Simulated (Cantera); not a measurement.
# Reactions in the system N-O-Zr

Cantera with NASA thermochemical tables; ideal gases at 1 bar, condensed phases pure. Values are per mole of reaction as written; species without (g) are pure solids or liquids, kept so even where they would boil at 1 bar. ZrN: taken at fixed stoichiometry.

2 N₂O(g) + ZrO₂ → 4 NO(g) + Zr

```csv
T (K),ΔH° (kJ),ΔS° (J/K),ΔG° (kJ),log10 K
350,1299.7,392.6,1162.3,-173.46
425,1299.6,392.3,1132.8,-139.23
500,1298.9,390.9,1103.5,-115.28
575,1298.0,389.1,1074.2,-97.58
650,1296.8,387.2,1045.1,-83.99
725,1295.5,385.4,1016.1,-73.21
800,1294.2,383.6,987.3,-64.46
```

2 ZrN + ZrO₂ → 2 NO(g) + 3 Zr

```json
[
 {"T (K)": "350", "ΔH° (kJ)": "2010.2", "ΔS° (J/K)": "408.9", "ΔG° (kJ)": "1867.1", "log10 K": "-278.64"},
 {"T (K)": "425", "ΔH° (kJ)": "2009.2", "ΔS° (J/K)": "406.4", "ΔG° (kJ)": "1836.5", "log10 K": "-225.71"},
 {"T (K)": "500", "ΔH° (kJ)": "2007.8", "ΔS° (J/K)": "403.3", "ΔG° (kJ)": "1806.1", "log10 K": "-188.68"},
 {"T (K)": "575", "ΔH° (kJ)": "2006.0", "ΔS° (J/K)": "400.1", "ΔG° (kJ)": "1776.0", "log10 K": "-161.33"},
 {"T (K)": "650", "ΔH° (kJ)": "2004.2", "ΔS° (J/K)": "397.2", "ΔG° (kJ)": "1746.1", "log10 K": "-140.31"},
 {"T (K)": "725", "ΔH° (kJ)": "2002.4", "ΔS° (J/K)": "394.5", "ΔG° (kJ)": "1716.4", "log10 K": "-123.66"},
 {"T (K)": "800", "ΔH° (kJ)": "2000.7", "ΔS° (J/K)": "392.2", "ΔG° (kJ)": "1686.9", "log10 K": "-110.14"}
]
```

4 ZrN + O₂(g) → 4 Zr + 2 N₂O(g)

```csv
T (K),ΔH° (kJ),ΔS° (J/K),ΔG° (kJ),log10 K
350,1623.4,232.2,1542.1,-230.14
425,1622.0,228.7,1524.8,-187.41
500,1620.5,225.4,1507.8,-157.52
575,1618.9,222.4,1491.0,-135.44
650,1617.3,219.7,1474.4,-118.48
725,1615.7,217.5,1458.0,-105.05
800,1614.4,215.7,1441.8,-94.14
```
